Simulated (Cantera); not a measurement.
Source: NASA polynomial tables (part measured, part estimated), evaluated in Cantera. Values are per mole of reaction as written; species without (g) are pure solids or liquids, kept so even where they would boil at 1 bar. TiC: taken at fixed stoichiometry.

TiCl2 + 3 CH2Cl2(g) ⇌ TiC + 8 Cl(g) + C2H6(g), with ΔH° = 1504.2 kJ and ΔS° = 676.5 J/K at 300 K.

Q: How far is the shortcut ΔG° ≈ ΔH°(300 K) − T·ΔS°(300 K) from the full temperature-dependent value at 498, 523, 548, 573, 598, 623, 648 K?

A: 
```json
[
 {"T (K)": "498", "shortcut (kJ)": "1167.3", "full (kJ)": "1165.3", "difference (kJ)": "1.9", "difference in log10 K": "-0.20"},
 {"T (K)": "523", "shortcut (kJ)": "1150.3", "full (kJ)": "1148.0", "difference (kJ)": "2.4", "difference in log10 K": "-0.24"},
 {"T (K)": "548", "shortcut (kJ)": "1133.4", "full (kJ)": "1130.6", "difference (kJ)": "2.8", "difference in log10 K": "-0.27"},
 {"T (K)": "573", "shortcut (kJ)": "1116.5", "full (kJ)": "1113.2", "difference (kJ)": "3.3", "difference in log10 K": "-0.30"},
 {"T (K)": "598", "shortcut (kJ)": "1099.6", "full (kJ)": "1095.7", "difference (kJ)": "3.9", "difference in log10 K": "-0.34"},
 {"T (K)": "623", "shortcut (kJ)": "1082.7", "full (kJ)": "1078.2", "difference (kJ)": "4.4", "difference in log10 K": "-0.37"},
 {"T (K)": "648", "shortcut (kJ)": "1065.8", "full (kJ)": "1060.8", "difference (kJ)": "5.0", "difference in log10 K": "-0.40"}
]
```
The shortcut ignores the heat-capacity change of the reaction.
